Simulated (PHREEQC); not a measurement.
0.037 mol of Quartz (SiO2) reacts with 1 kg of water at 80 °C by the database's rate law, with 26 m² per mol, salt factor 1. Oxygen is held at 0.21 atm. CO2 is held at log p = -1.5 (atm). Nothing may precipitate in this run.

Model: ion-association model, phreeqc.dat, run in PHREEQC.

| time (s) | pH | dissolved Si (mol/kgw) | SI of Quartz |
|---|---|---|---|
| 5.62e7 | 4.87 | 0.000233 | -0.34 |
| 1.12e8 | 4.87 | 0.000359 | -0.15 |
| 2.25e8 | 4.87 | 0.000462 | -0.04 |
| 2.81e8 | 4.87 | 0.000482 | -0.02 |
| 3.38e8 | 4.87 | 0.000493 | -0.01 |
| 4.50e8 | 4.87 | 0.000501 | 0.00 |
| 5.06e8 | 4.87 | 0.000503 | 0.00 |
| 6.19e8 | 4.87 | 0.000505 | 0.00 |
| 6.75e8 | 4.87 | 0.000505 | 0.00 |
| 7.31e8 | 4.87 | 0.000505 | 0.00 |
| 8.44e8 | 4.87 | 0.000505 | 0.00 |
| 9.00e8 | 4.87 | 0.000505 | 0.00 |

At this temperature some constants are extrapolated from 25 °C, and those without enthalpy data are left unchanged.
